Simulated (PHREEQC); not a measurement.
PHREEQC input (ion-association model, wateq4f.dat):

```
SOLUTION 1
  temp 14
  units mol/kgw
  pH 7 charge
  Cl 0.0024
  Cu(2) 0.0012
  N(5) 0.00083
  B 0.073
  Br 0.021
END
```

Output (species under 1e-10 mol/kgw left out):

```
Initial solution 1.

-----------------------------Solution composition------------------------------

	Elements           Molality       Moles

	B                 7.300e-02   7.300e-02
	Br                2.100e-02   2.100e-02
	Cl                2.400e-03   2.400e-03
	Cu(2)             1.200e-03   1.200e-03
	N(5)              8.300e-04   8.300e-04

----------------------------Description of solution----------------------------

                                       pH  =   1.715      Charge balance
                                       pe  =   4.000
                        Activity of water  =   0.998
                 Ionic strength (mol/kgw)  =   2.542e-02
                       Mass of water (kg)  =   1.000e+00
                 Total alkalinity (eq/kg)  =  -2.183e-02
                       Temperature (°C)  =  14.00
                  Electrical balance (eq)  =   1.092e-15
 Percent error, 100*(Cat-|An|)/(Cat+|An|)  =   0.00
                               Iterations  =  10
                                  Total H  = 1.112533e+02
                                  Total O  = 5.572771e+01

----------------------------Distribution of species----------------------------

                                               Log       Log       Log    mole V
   Species          Molality    Activity  Molality  Activity     Gamma  cm³/mol

   H+              2.183e-02   1.926e-02    -1.661    -1.715    -0.054      0.00
   H2O             5.551e+01   9.980e-01     1.744    -0.001     0.000     18.03
B             7.300e-02
   H3BO3           7.300e-02   7.343e-02    -1.137    -1.134     0.003     (0)
   H2BO3-          2.096e-09   1.781e-09    -8.679    -8.749    -0.071     (0)
Br            2.100e-02
   Br-             2.100e-02   1.808e-02    -1.678    -1.743    -0.065     (0)
Cl            2.400e-03
   Cl-             2.397e-03   2.054e-03    -2.620    -2.687    -0.067     (0)
   CuCl+           2.516e-06   2.161e-06    -5.599    -5.665    -0.066     (0)
   CuCl2           2.094e-09   2.106e-09    -8.679    -8.676     0.003     (0)
Cu(2)         1.200e-03
   Cu+2            1.197e-03   6.837e-04    -2.922    -3.165    -0.243     (0)
   CuCl+           2.516e-06   2.161e-06    -5.599    -5.665    -0.066     (0)
   CuCl2           2.094e-09   2.106e-09    -8.679    -8.676     0.003     (0)
   CuOH+           4.125e-10   3.542e-10    -9.385    -9.451    -0.066     (0)
N(5)          8.300e-04
   NO3-            8.300e-04   7.080e-04    -3.081    -3.150    -0.069     (0)

------------------------------Saturation indices-------------------------------

  Phase               SI** log IAP   log K(287 K,   1 atm)

  Atacamite       -11.74     -3.87    7.86  Cu2(OH)3Cl
  Cu(OH)2          -8.80      0.26    9.07  Cu(OH)2
  Cu2(OH)3NO3     -14.06     -4.34    9.73  Cu2(OH)3NO3
  H2(g)           -11.43    -14.53   -3.10  H2
  H2O(g)           -1.81     -0.00    1.81  H2O
  Melanothallite  -12.62     -8.54    4.08  CuCl2
  O2(g)           -64.20    -67.01   -2.80  O2
  Tenorite         -7.78      0.26    8.05  CuO

**For a gas, SI = log10(fugacity). Fugacity = pressure * phi / 1 atm.
  For ideal gases, phi = 1.
```

This is a speciation only: nothing precipitates in the calculation. Constants without temperature data keep their 25 °C values here. Rows of some solids may be left out of the saturation table. The pe isn't typed and stays at its default of 4, so the indices of metals, sulfur and redox gases mean little. Solids whose constants lack an enthalpy keep their 25 °C log K in the table.
